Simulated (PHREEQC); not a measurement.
PHREEQC input (Pitzer model, pitzer.dat):

```
SOLUTION 1
  temp 25
  units mol/kgw
  pH 7 charge
  Cl 4.72
  Li 0.22
END
```

Output (species under 1e-12 mol/kgw left out):

```
Initial solution 1.

-----------------------------Solution composition------------------------------

	Elements           Molality       Moles

	Cl                4.720e+00   4.720e+00
	Li                2.200e-01   2.200e-01

----------------------------Description of solution----------------------------

                                       pH  =  -1.563      Charge balance
                                       pe  =   4.000
    Specific Conductance (µS/cm,  25°C)  = 726538
                        Density (g/cm³)  =   1.06978
                               Volume (L)  =   1.09686
                        Activity of water  =   0.757
                 Ionic strength (mol/kgw)  =   4.720e+00
                       Mass of water (kg)  =   1.000e+00
                 Total alkalinity (eq/kg)  =  -4.500e+00
                       Temperature (°C)  =  25.00
                  Electrical balance (eq)  =   1.872e-13
 Percent error, 100*(Cat-|An|)/(Cat+|An|)  =   0.00
                               Iterations  =  17
                         Gamma iterations  =   5
                      Osmotic coefficient  =   1.63463
                         Density of water  =   0.99704
                                  Total H  = 1.155124e+02
                                  Total O  = 5.550622e+01

----------------------------Distribution of species----------------------------

                                                    MacInnes  MacInnes
                                MacInnes       Log       Log       Log    mole V
   Species          Molality    Activity  Molality  Activity     Gamma  cm³/mol

   H+              4.500e+00   3.652e+01     0.653     1.563     0.909      0.00
   H2O             5.551e+01   7.573e-01     1.744    -0.121     0.000     18.07
Cl            4.720e+00
   Cl-             4.720e+00   2.775e+00     0.674     0.443    -0.231     19.89
Li            2.200e-01
   Li+             2.200e-01   1.475e+00    -0.658     0.169     0.826      0.09

------------------------------Saturation indices-------------------------------

  Phase               SI** log IAP   log K(298 K,   1 atm)

  H2O(g)           -1.62     -0.12    1.50  H2O

**For a gas, SI = log10(fugacity). Fugacity = pressure * phi / 1 atm.
  For ideal gases, phi = 1.
```

Precipitation was switched off in this run. In brines, pH and single-ion activities rest on the MacInnes convention. Rows of some solids may be left out of the saturation table. The pe isn't typed and stays at its default of 4, so the indices of metals, sulfur and redox gases mean little.
